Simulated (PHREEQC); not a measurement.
Solution (20 °C): 0.032 mol/kgw FeCl3, 0.083 mol/kgw H3AsO4, 0.00029 mol/kgw NaHCO3 and 0.21 mol/kgw NaCl. Closed to the air; pH follows from the charge balance.

The numbers come from PHREEQC with the ion-association model, wateq4f.dat.

```yaml
pH: 1.71
ionic_strength: 0.345 mol/kgw
activity_of_water: 0.989
total_alkalinity: -147 meq/kg
```

```
species     molality  activity   log γ
----------  --------  --------  ------
Cl-            0.278     0.187  -0.172
Na+            0.210     0.152  -0.142
H3AsO4        0.0592    0.0641   0.035
H+            0.0248    0.0193  -0.109
H2AsO4-       0.0238    0.0175  -0.135
FeCl+2        0.0168   0.00417  -0.606
Fe+3         0.00826  0.000867  -0.979
FeCl2+       0.00557   0.00408  -0.135
FeOH+2      0.000857  0.000212  -0.606
CO2         0.000290  0.000314   0.035
Fe2(OH)2+4  0.000215   1.50e-6  -2.157
FeCl3        7.05e-5   7.63e-5   0.035
Fe(OH)2+     4.16e-6   2.97e-6  -0.146
Fe3(OH)4+5   3.49e-6   1.49e-9  -3.370
HAsO4-2      2.12e-7   6.11e-8  -0.539
```

This is a speciation only: nothing precipitates in the calculation. The solution is supersaturated, for example in Hematite (slow to form), Goethite (slow to form), so a real one may precipitate; this is no full list. The database's scorodite may be far more soluble than the real mineral, and it has no iron arsenate complexes; the constant wasn't checked at its source.
